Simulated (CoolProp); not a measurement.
R1234yf at 298.15 K and 0.123 MPa is throttled through a valve to 0.0545 MPa with no heat exchange. Each further row changes one setting.

Values from CoolProp's reference Helmholtz-energy equation of state, Lemmon 2022.

```tsv
case	temperature change (K)	final density (kg/m³)
as stated	…	…
outlet pressure 0.0163 MPa	…	…
outlet pressure 0.0708 MPa	…	…
```

**Question.** Complete the blanks.

**Answer.** 
- as stated, temperature change (K): -1.3
- as stated, final density (kg/m³): 2.55
- outlet pressure 0.0163 MPa, temperature change (K): -2.0
- outlet pressure 0.0163 MPa, final density (kg/m³): 0.758
- outlet pressure 0.0708 MPa, temperature change (K): -1.0
- outlet pressure 0.0708 MPa, final density (kg/m³): 3.32
